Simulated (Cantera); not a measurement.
A perfectly stirred reactor is fed with C2H4 : O2 : N2 = 1 : 3.75 : 9.75 (molar parts), equivalence ratio 0.80, at 0.286 atm; it is adiabatic with a 600 K inlet, and is followed from long to short residence time, starting on the burning branch (τ in s: 0.024, 0.01, 0.0046, 0.002, 0.00089, 0.00039, 0.00017, 7.5e-05, 3.3e-05, 1.5e-05).

Computed with Cantera and GRI-Mech 3.0 (53 species, 325 reactions). GRI-Mech 3.0 was tuned for natural gas; its chemistry of ethylene as a main component is partial and can be far from experiment.

Q: What does this change do: pressure from 0.286 atm to 0.987 atm?

A: 
```csv
quantity,before,after
"blow-out, bracketed by the residence times tried","burning at 75.0 µs, out at 33.0 µs","burning at 15.0 µs, the shortest tried"
x(C2H4) at τ = 24.0 ms,2.90e-6,1.13e-6
x(O2) at τ = 24.0 ms,0.0605,0.0554
x(O) at τ = 24.0 ms,0.00803,0.00493
x(CO) at τ = 24.0 ms,0.0335,0.0254
x(CH2) at τ = 24.0 ms,2.50e-7,1.01e-7
x(C2H4) at τ = 0.390 ms,0.000117,4.23e-5
x(O2) at τ = 0.390 ms,0.0729,0.0669
x(O) at τ = 0.390 ms,0.0186,0.0120
x(CO) at τ = 0.390 ms,0.0535,0.0426
x(CH2) at τ = 0.390 ms,5.82e-6,3.01e-6
```

Q: What does this change do: inlet temperature 600 to 800 K?

A: 
```tsv
quantity	before	after
blow-out, bracketed by the residence times tried	burning at 75.0 µs, out at 33.0 µs	burning at 33.0 µs, out at 15.0 µs
x(C2H4) at τ = 24.0 ms	2.90e-6	2.20e-6
x(O2) at τ = 24.0 ms	0.0605	0.0613
x(O) at τ = 24.0 ms	0.00803	0.00996
x(CO) at τ = 24.0 ms	0.0335	0.0393
x(CH2) at τ = 24.0 ms	2.50e-7	2.21e-7
x(C2H4) at τ = 0.390 ms	0.000117	9.60e-5
x(O2) at τ = 0.390 ms	0.0729	0.0728
x(O) at τ = 0.390 ms	0.0186	0.0204
x(CO) at τ = 0.390 ms	0.0535	0.0563
x(CH2) at τ = 0.390 ms	5.82e-6	5.90e-6
```
